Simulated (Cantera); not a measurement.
A closed system holds: 1 mol SrF2, 0.5 mol O2, 3.2 mol H2, equilibrated at 26.0 mbar.

Method: chemical equilibrium by Gibbs-energy minimisation in Cantera with the NASA 1993 tables (ideal gas, pure condensed phases). Candidate condensed phases: H2O, Sr, SrF2, SrO, Sr(OH)2; 28 gas species. Mutual solubility and eutectic melting of coexisting phases are not modelled. Kinetics and transport are ignored.

x: gas mole fraction; n: condensed amount in mol.

| T (K) | x H2 | x H2O | x HF | x SrF2 | x H | x SrF | n SrF2(s) | n SrO(s) |
|---|---|---|---|---|---|---|---|---|
| 1025 | 0.687 | 0.312 | 5.51e-5 | [?] | 2.24e-8 | <1e-12 | 1.000 | 0 |
| 1125 | 0.687 | 0.312 | 0.000290 | [?] | 2.28e-7 | 5.65e-12 | 1.000 | 0.000464 |
| 1225 | 0.687 | 0.312 | 0.00115 | [?] | 1.60e-6 | 3.32e-10 | 0.998 | 0.00184 |
| 1325 | 0.686 | 0.310 | 0.00367 | [?] | 8.40e-6 | 1.03e-8 | 0.994 | 0.00588 |
| 1425 | 0.684 | 0.306 | 0.00976 | [?] | 3.50e-5 | 1.92e-7 | 0.984 | 0.0157 |
| 1525 | 0.680 | 0.298 | 0.0223 | [?] | 0.000121 | 2.38e-6 | 0.964 | 0.0361 |
| 1625 | 0.671 | 0.283 | 0.0447 | [?] | 0.000358 | 2.13e-5 | 0.924 | 0.0731 |

Task: Complete the blanks.

Result: 
- 1025, x SrF2: 9.35e-12
- 1125, x SrF2: 8.63e-10
- 1225, x SrF2: 3.70e-8
- 1325, x SrF2: 8.66e-7
- 1425, x SrF2: 1.25e-5
- 1525, x SrF2: 0.000122
- 1625, x SrF2: 0.000866
